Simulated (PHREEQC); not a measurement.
**Acid mine or pickling water: speciation**

Synthetic water in mg/kgw, 48 °C, pH 2.11, pe 8.6:

| constituent | mg/kgw |
|---|---|
| Na | 138 |
| K | 136 |
| Ca | 93.4 |
| Mg | 12.2 |
| Cl | 161 |
| S(6) as SO4 | 1140 |
| Ba | 0.696 |
| Mn(2) | 0.0941 |
| B | 0.0205 |

Valence states are taken as typed.

The numbers come from PHREEQC with the ion-association model, phreeqc.dat.

No solid was allowed to form.

**Question.** Estimate the ionic strength, charge-balance error, specific conductance.

**Answer.** ionic strength 0.0300 mol/kgw; charge-balance error 1.5 %; specific conductance 7460 µS/cm.

**Question.** In which forms is Ca present?

**Answer.** Ca+2 73 %, CaSO4 25 %, CaHSO4+ 2.2 % of the Ca.

Saturation is exceeded, for instance for Barite; the values hold only as long as no solid forms. Constants without temperature data keep their 25 °C values here.
